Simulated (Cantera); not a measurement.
Input: 1 mol Si, 5.1 mol Br2, equilibrated at 13.3 mbar.

Equilibrium computed with Cantera from the NASA thermochemical tables; the gas is ideal and each condensed phase is pure. Candidate condensed phases: Br2, Si; 9 gas species. Rates play no part.

Problem. At 1025 K, list the 3 most abundant gas species with their mole fractions, and the condensed phases.

Solution. Br2 0.707, SiBr4 0.237, Br 0.0557. Condensed: gas only.
